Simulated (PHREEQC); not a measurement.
PHREEQC input (ion-association model, wateq4f.dat):

```
SOLUTION 1
  temp 20
  units mol/kgw
  pH 7 charge
  S(6) 0.1
  Fe(2) 0.1
  Cl 0.006878
  Ni 0.0034
  F 5.2e-05
  Na 0.00013
END
```

Output (species under 1e-12 mol/kgw left out):

```
Initial solution 1.

-----------------------------Solution composition------------------------------

	Elements           Molality       Moles

	Cl                6.878e-03   6.878e-03
	F                 5.200e-05   5.200e-05
	Fe(2)             1.000e-01   1.000e-01
	Na                1.300e-04   1.300e-04
	Ni                3.400e-03   3.400e-03
	S(6)              1.000e-01   1.000e-01

----------------------------Description of solution----------------------------

                                       pH  =   5.911      Charge balance
                                       pe  =   4.000
                        Activity of water  =   0.997
                 Ionic strength (mol/kgw)  =   2.323e-01
                       Mass of water (kg)  =   1.000e+00
                 Total alkalinity (eq/kg)  =   4.981e-15
                       Temperature (°C)  =  20.00
                  Electrical balance (eq)  =   4.498e-11
 Percent error, 100*(Cat-|An|)/(Cat+|An|)  =   0.00
                               Iterations  =   7
                                  Total H  = 1.110124e+02
                                  Total O  = 5.590622e+01

----------------------------Distribution of species----------------------------

                                               Log       Log       Log    mole V
   Species          Molality    Activity  Molality  Activity     Gamma  cm³/mol

   H+              1.548e-06   1.227e-06    -5.810    -5.911    -0.101      0.00
   OH-             7.917e-09   5.515e-09    -8.101    -8.258    -0.157     (0)
   H2O             5.551e+01   9.972e-01     1.744    -0.001     0.000     18.05
Cl            6.878e-03
   Cl-             6.709e-03   4.711e-03    -2.173    -2.327    -0.153     (0)
   FeCl+           1.601e-04   1.170e-04    -3.796    -3.932    -0.136     (0)
   NiCl+           8.943e-06   6.641e-06    -5.048    -5.178    -0.129     (0)
   NiCl2           1.077e-07   1.136e-07    -6.968    -6.945     0.023     (0)
F             5.200e-05
   F-              4.405e-05   3.069e-05    -4.356    -4.513    -0.157     (0)
   FeF+            7.433e-06   5.520e-06    -5.129    -5.258    -0.129     (0)
   NiF+            4.628e-07   3.436e-07    -6.335    -6.464    -0.129     (0)
   HF              4.899e-08   5.168e-08    -7.310    -7.287     0.023     (0)
   NaF             1.494e-09   1.576e-09    -8.826    -8.803     0.023     (0)
   HF2-            8.377e-12   5.836e-12   -11.077   -11.234    -0.157     (0)
Fe(2)         1.000e-01
   Fe+2            5.696e-02   1.799e-02    -1.244    -1.745    -0.501     (0)
   FeSO4           4.287e-02   4.522e-02    -1.368    -1.345     0.023     (0)
   FeCl+           1.601e-04   1.170e-04    -3.796    -3.932    -0.136     (0)
   FeF+            7.433e-06   5.520e-06    -5.129    -5.258    -0.129     (0)
   FeOH+           4.324e-06   3.160e-06    -5.364    -5.500    -0.136     (0)
   FeHSO4+         4.846e-07   3.598e-07    -6.315    -6.444    -0.129     (0)
   Fe(OH)2         1.331e-11   1.404e-11   -10.876   -10.853     0.023     (0)
Na            1.300e-04
   Na+             1.209e-04   8.922e-05    -3.918    -4.050    -0.132     (0)
   NaSO4-          9.095e-06   6.718e-06    -5.041    -5.173    -0.132     (0)
   NaF             1.494e-09   1.576e-09    -8.826    -8.803     0.023     (0)
Ni            3.400e-03
   Ni+2            1.845e-03   5.612e-04    -2.734    -3.251    -0.517     (0)
   NiSO4           1.540e-03   1.625e-03    -2.812    -2.789     0.023     (0)
   NiCl+           8.943e-06   6.641e-06    -5.048    -5.178    -0.129     (0)
   Ni(SO4)2-2      4.652e-06   1.415e-06    -5.332    -5.849    -0.517     (0)
   NiF+            4.628e-07   3.436e-07    -6.335    -6.464    -0.129     (0)
   NiCl2           1.077e-07   1.136e-07    -6.968    -6.945     0.023     (0)
   NiOH+           5.927e-08   4.402e-08    -7.227    -7.356    -0.129     (0)
   Ni(OH)2         3.511e-11   3.704e-11   -10.455   -10.431     0.023     (0)
S(6)          1.000e-01
   SO4-2           5.557e-02   1.552e-02    -1.255    -1.809    -0.554     (0)
   FeSO4           4.287e-02   4.522e-02    -1.368    -1.345     0.023     (0)
   NiSO4           1.540e-03   1.625e-03    -2.812    -2.789     0.023     (0)
   NaSO4-          9.095e-06   6.718e-06    -5.041    -5.173    -0.132     (0)
   Ni(SO4)2-2      4.652e-06   1.415e-06    -5.332    -5.849    -0.517     (0)
   HSO4-           2.310e-06   1.664e-06    -5.636    -5.779    -0.142     (0)
   FeHSO4+         4.846e-07   3.598e-07    -6.315    -6.444    -0.129     (0)

------------------------------Saturation indices-------------------------------

  Phase               SI** log IAP   log K(293 K,   1 atm)

  Bunsenite        -4.18      8.57   12.75  NiO
  H2(g)           -19.82    -22.95   -3.13  H2
  H2O(g)           -1.64     -0.00    1.64  H2O
  Halite           -7.95     -6.38    1.57  NaCl
  Melanterite      -1.29     -3.56   -2.27  FeSO4:7H2O
  Mirabilite       -8.57     -9.92   -1.35  Na2SO4:10H2O
  Morenosite       -2.67     -5.07   -2.40  NiSO4:7H2O
  Ni(OH)2          -1.85      8.57   10.42  Ni(OH)2
  Ni4(OH)6SO4     -11.35     20.65   32.00  Ni4(OH)6SO4
  O2(g)           -45.27    -48.12   -2.85  O2
  Retgersite       -3.01     -5.07   -2.05  NiSO4:6H2O
  Thenardite       -9.74     -9.91   -0.17  Na2SO4

**For a gas, SI = log10(fugacity). Fugacity = pressure * phi / 1 atm.
  For ideal gases, phi = 1.
```

Precipitation was switched off in this run. Fluoro complexes past AlF4- and FeF3 are missing from the database. Rows of some solids may be left out of the saturation table. The pe isn't typed and stays at its default of 4, so the indices of metals, sulfur and redox gases mean little.
